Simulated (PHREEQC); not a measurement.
PHREEQC input (ion-association model, wateq4f.dat):

```
SOLUTION 1
  temp 20
  units mol/kgw
  pH 7 charge
  C(4) 0.0046
  As(5) 0.011
END
```

Output:

```
Initial solution 1.

-----------------------------Solution composition------------------------------

	Elements           Molality       Moles

	As(5)             1.100e-02   1.100e-02
	C(4)              4.600e-03   4.600e-03

----------------------------Description of solution----------------------------

                                       pH  =   2.275      Charge balance
                                       pe  =   4.000
                        Activity of water  =   1.000
                 Ionic strength (mol/kgw)  =   5.701e-03
                       Mass of water (kg)  =   1.000e+00
                 Total alkalinity (eq/kg)  =  -1.100e-02
                       Total CO2 (mol/kg)  =   4.600e-03
                       Temperature (°C)  =  20.00
                  Electrical balance (eq)  =   1.461e-15
 Percent error, 100*(Cat-|An|)/(Cat+|An|)  =   0.00
                               Iterations  =   9
                                  Total H  = 1.110454e+02
                                  Total O  = 5.555942e+01

----------------------------Distribution of species----------------------------

                                               Log       Log       Log    mole V
   Species          Molality    Activity  Molality  Activity     Gamma  cm³/mol

   H+              5.701e-03   5.305e-03    -2.244    -2.275    -0.031      0.00
   OH-             1.387e-12   1.279e-12   -11.858   -11.893    -0.035     (0)
   H2O             5.551e+01   9.996e-01     1.744    -0.000     0.000     18.05
As(5)         1.100e-02
   H2AsO4-         5.700e-03   5.263e-03    -2.244    -2.279    -0.035     (0)
   H3AsO4          5.300e-03   5.307e-03    -2.276    -2.275     0.001     (0)
   HAsO4-2         9.236e-08   6.713e-08    -7.035    -7.173    -0.139     (0)
   AsO4-3          5.124e-17   2.499e-17   -16.290   -16.602    -0.312     (0)
C(4)          4.600e-03
   CO2             4.600e-03   4.606e-03    -2.337    -2.337     0.001     (0)
   HCO3-           3.893e-07   3.602e-07    -6.410    -6.443    -0.034     (0)
   CO3-2           3.900e-15   2.860e-15   -14.409   -14.544    -0.135     (0)
H(0)          4.186e-16
   H2              2.093e-16   2.096e-16   -15.679   -15.679     0.001     (0)
O(0)          0.000e+00
   O2              0.000e+00   0.000e+00   -62.665   -62.664     0.001     (0)

------------------------------Saturation indices-------------------------------

  Phase               SI** log IAP   log K(293 K,   1 atm)

  As2O5(cr)       -12.87     -4.55    8.32  As2O5
  CO2(g)           -0.93     -2.34   -1.41  CO2
  H2(g)           -12.55    -15.68   -3.13  H2
  H2O(g)           -1.64     -0.00    1.64  H2O
  O2(g)           -59.81    -62.66   -2.85  O2

**For a gas, SI = log10(fugacity). Fugacity = pressure * phi / 1 atm.
  For ideal gases, phi = 1.
```

Precipitation was switched off in this run. Rows of some solids may be left out of the saturation table. The pe isn't typed and stays at its default of 4, so the indices of metals, sulfur and redox gases mean little.
